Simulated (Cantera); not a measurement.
Input: 1 mol SiO2, 3.8 mol CH4, 0.3 mol H2.

Cantera equilibrium calculation (NASA polynomials, part measured and part estimated; ideal gas, pure solids and liquids). Candidate condensed phases: C, C6H6, C7H8, C8H18, H2O, Si, SiC, SiO2; 123 gas species. Mutual solubility and eutectic melting of coexisting phases are not modelled. The tables hold silica as quartz up to 1696 K and as liquid above; real silica turns to tridymite and cristobalite and melts near 1996 K. Kinetics and transport are ignored.

**Question.** What condenses at these points (T in °C, P in Pa): (1152, 10); (1052, 22000); (2052, 22000); (852, 150000); (1252, 150000); (1752, 150000); (2052, 10)?

**Answer.** 
```
T (°C)  P in Pa  condensed phases  Si condensed (%)
------  -------  ----------------  ----------------
1152         10           C + SiC              99.7
1052      22000    C + SiC + SiO2             100.0
2052      22000           C + SiC              95.3
852      150000          C + SiO2             100.0
1252     150000    C + SiC + SiO2             100.0
1752     150000           C + SiC              98.0
2052         10                 C               0.0
```
